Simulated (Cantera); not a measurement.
Ignition delay

Mixture: C₂H₄ : O₂ : N₂ = 1 : 2 : 7.52 (molar parts), equivalence ratio 1.5, at 630000 Pa, adiabatic and at constant volume. Ignition delay is the time to a rise of 400 K.

Detailed kinetics in Cantera: GRI-Mech 3.0 (53 species, 325 reactions). GRI-Mech 3.0 was tuned for natural gas; its chemistry of ethylene as a main component is partial and can be far from experiment.

```csv
T0 (K),delay (ms)
1048,40.0
1098,12.5
1148,3.43
1198,0.889
1248,0.257
1298,0.0857
1348,0.0327
1398,0.0157
```

```yaml
apparent activation energy between 1298 and 1398 K: 260 kJ/mol
```
